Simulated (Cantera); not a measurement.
**Equilibrium for carbothermic reduction: PbO + CO + N2 + C**

Feed: 1 mol PbO, 0.62 mol CO, 0.94 mol N2, 1 mol C, at 1.00 Torr.

Cantera equilibrium calculation (NASA polynomials, part measured and part estimated; ideal gas, pure solids and liquids). Candidate condensed phases: C, Pb, PbO, PbO2, Pb3O4; 27 gas species. Kinetics and transport are ignored.

```csv
T (K),log p CO,log p N2,log p Pb,log p CO2,log p Pb2,log p CN,log p C2N2,n C(graphite),n Pb(l)
923,-3.08,-3.31,-5.60,-5.65,-11.64,<-14,<-14,0.00427,0.995
973,-3.08,-3.31,-5.06,-6.15,-10.74,<-14,<-14,0.00136,0.983
1023,-3.08,-3.32,-4.57,-6.61,-9.93,<-14,<-14,0.000479,0.948
1073,-3.10,-3.33,-4.14,-7.05,-9.20,<-14,<-14,0.000182,0.852
1123,-3.14,-3.37,-3.74,-7.49,-8.53,<-14,<-14,0,0.593
1173,-3.22,-3.45,-3.43,-7.99,-8.03,<-14,<-14,0,0
1223,-3.22,-3.45,-3.43,-8.30,-8.14,<-14,-14.38,0,0
1273,-3.22,-3.45,-3.43,-8.58,-8.24,-14.48,-13.86,0,0
1323,-3.22,-3.45,-3.43,-8.84,-8.34,-13.81,-13.37,0,0
1373,-3.22,-3.45,-3.43,-9.08,-8.42,-13.18,-12.92,0,0
1423,-3.22,-3.45,-3.43,-9.30,-8.51,-12.59,-12.50,0,0
1473,-3.22,-3.45,-3.43,-9.51,-8.58,-12.05,-12.11,0,0
1523,-3.22,-3.45,-3.43,-9.70,-8.65,-11.54,-11.75,0,0
```
log p: log10 of the partial pressure in bar; n: condensed amount in mol.

From 923 K to 1073 K the condensed part is C(graphite) + Pb(l). At 1123 K the condensed part is Pb(l). From 1173 K to 1523 K nothing is condensed. The main Pb-bearing gas is Pb throughout.
